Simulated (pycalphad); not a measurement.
Phase fields of Al-Mn as a text map

All values are pycalphad results on the COST 507 light-alloy database (1999) (1 atm), not direct measurements. The database dates from 1999; later assessments differ in places, in temperatures and in the compounds included. Kinetics are ignored, which matters at the lower temperatures.

Columns run from 0.2 at.% Mn, then 2 to 98 at.% in steps of 2, to 99.8 at.%; rows are temperatures in K.

```
 1633 aaaaaaaaaaaaaaaaaaaaaaaaaaaaaaaaaaaaaaaaaaaaaaaaaaa
 1605 aaaaaaaaaaaaaaaaaaaaaaaaaaaaaaaaaaaaaaaaaaaaaaaaaaa
 1577 aaaaaaaaaaaaaaaaaaaaaaaaaaaaaaaaaaaaaabcccccbaaaaaa
 1548 aaaaaaaaaaaaaaaaaaaaaaaaaaaaaaaaabbcccccccccccccaaa
 1520 aaaaaaaaaaaaaaaaaaaaaaaaaaaaaaddecccccccccccccccccc
 1492 aaaaaaaaaaaaaaaaaaaaaaaaaaadddeeecccccccccccccccccc
 1463 aaaaaaaaaaaaaaaaaaaaaaaaddddeeeeecccccccccccccccccc
 1435 aaaaaaaaaaaaaaaaaaaaaadddddeeeeefcccccccccccccccccc
 1407 aaaaaaaaaaaaaaaaaaaggggghiieeeeefccccccccccccccccjj
 1378 aaaaaaaaaaaaaaaaaggggghhhiieeeeeccccccccccccccckjjj
 1350 aaaaaaaaaaaaaaagggggghhhhiieeeeecccccccccccccckjjjl
 1322 aaaaaaaaaaaaaaggggghhhhhhiieeeefccccccccccccmllllll
 1293 aaaaaaaaaaaagggggghhhhhhhiieeeeccccccccmlllllllllll
 1265 aaaaaaaaaaagggggghhhhhhhhhieeeeccccmlllllllllllllll
 1237 aaaaaaaaannnnnooohhhhhhhhhieeefcmllllllllllllllllll
 1208 aaaaaaannnnnnnoooohhhhhhhhiieefmlllllllllllllllllll
 1180 aaaaaapppp?qqqoooohhhhhhhhiierrllllllllllllllllllll
 1152 aaaaappppp?qqqoooohhhhhhhhiirrlllllllllllllllllllll
 1123 aaaapppppp?qqqoooohhhhhhhhsssslllllllllllllllllllll
 1095 aaappppppp?qqqooooohhhhhhhsssslllllllllllllllllllll
 1067 aaappppppp?qqqooooohhhhhhhsssslllllllllllllllllllll
 1038 aapppppppp?qqqooooohhhhhhhsssslllllllllllllllllllll
 1010 aapppppppp?qqqooooohhhhhhhsssslllllllllllllllllllll
  982 aapppppppp?qqqoooooohhhhhhsssslllllllllllllllllllll
  953 atttttttuu?qqqoooooohhhhhhssssllllllllllllllllllllv
  925 jwwwwwwwuu?qqqoooooohhhhhhsssslllllllllllllllllllxv
  897 jwwwwwwwuu?qqqoooooohhhhhhsssslllllllllllllllllllvv
  868 jwwwwwwwuu?qqqoooooohhhhhhssssllllllllllllllllllxvv
  840 jwwwwwwwuu?qqqoooooohhhhhhssssllllllllllllllllllxvv
  812 yyyyzzzzuu?qqqoooooohhhhhhsssslllllllllllllllllxvvv
  783 yyyyzzzzuu?qqqoooooohhhhhhsssslllllllllllllllllxvvv
  755 yyyyzzzzuu?qqqooooooohhhhhssssllllllllllllllllxxvvv
  727 yyyyzzzzuu?qqqooooooohhhhhssssllllllllllllllllxxvvv
  698 yyyyzzzzuu?qqqooooooohhhhhssssllllllllllllllllxvvvv
  670 yyyyzzzzuu?qqqooooooohhhhhsssslllllllllllllllxxvvvv
  642 yyyyzzzzuu?qqqooooooohhhhhsssslllllllllllllllxxvvvv
  613 yyyyzzzzuu?qqqooooooohhhhssssslllllllllllllllxxvvvv
  585 yyyyzzzzuu?qqqooooooohhhhsssssllllllllllllllxxvvvvv
  557 yyyyzzzzuu?qqqooooooohhhhsssssllllllllllllllxxvvvvv
  528 yyyyzzzzuu?qqqooooooohhhhsssssllllllllllllllxxvvvvv
  500 yyyyzzzzuu?qqqooooooohhhhssssslllllllllllllxxxvvvvv
```

Key: a = liquid; b = bcc + liquid; c = bcc; d = hcp + liquid; e = hcp; f = bcc + hcp; g = AL8MN5_D810 + liquid; h = AL8MN5_D810; i = AL8MN5_D810 + hcp; j = fcc; k = bcc + fcc; l = β-Mn; m = bcc + β-Mn; n = AL11MN4 + liquid; o = AL11MN4 + AL8MN5_D810; p = AL4MN + liquid; q = AL11MN4 + AL4MN; r = β-Mn + hcp; s = AL8MN5_D810 + β-Mn; t = AL6MN + liquid; u = AL4MN + AL6MN; v = α-Mn; w = AL6MN + fcc; x = α-Mn + β-Mn; y = AL12MN + fcc; z = AL12MN + AL6MN.

Database names, with the compositions (at.%) that they take in these runs: AL8MN5_D810: Al 49-67 Mn 33-51; AL11MN4: Al 73 Mn 27; AL4MN: Al 80 Mn 20; AL6MN: Al 86 Mn 14; AL12MN: Al 92 Mn 8. The hcp model here describes the intermediate ε phase of Al-Mn.
